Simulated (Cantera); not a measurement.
Cantera with NASA thermochemical tables; ideal gases at 1 bar, condensed phases pure. Values are per mole of reaction as written; species without (g) are pure solids or liquids, kept so even where they would boil at 1 bar.

6 I2 + 2 Al2O3 ⇌ 4 AlI3(g) + 3 O2(g), with ΔH° = 2578.0 kJ and ΔS° = 1310.7 J/K at 300 K.

Q: How far is the shortcut ΔG° ≈ ΔH°(300 K) − T·ΔS°(300 K) from the full temperature-dependent value at 398, 423, 448, 473, 498, 523, 548, 573 K?

A: 
| T (K) | shortcut (kJ) | full (kJ) | difference (kJ) | difference in log10 K | condensed phases |
|---|---|---|---|---|---|
| 398 | 2056.4 | 2060.7 | -4.3 | 0.57 | I2(l), Al2O3(s) |
| 423 | 2023.6 | 2035.2 | -11.5 | 1.42 | I2(l), Al2O3(s) |
| 448 | 1990.9 | 2010.0 | -19.1 | 2.23 | I2(l), Al2O3(s) |
| 473 | 1958.1 | 1985.2 | -27.1 | 2.99 | I2(l), Al2O3(s) |
| 498 | 1925.3 | 1960.7 | -35.4 | 3.71 | I2(l), Al2O3(s) |
| 523 | 1892.6 | 1936.6 | -44.1 | 4.40 | I2(l), Al2O3(s) |
| 548 | 1859.8 | 1912.9 | -53.1 | 5.06 | I2(l), Al2O3(s) |
| 573 | 1827.0 | 1889.4 | -62.4 | 5.69 | I2(l), Al2O3(s) |
The shortcut ignores heat capacities and the phase changes listed.
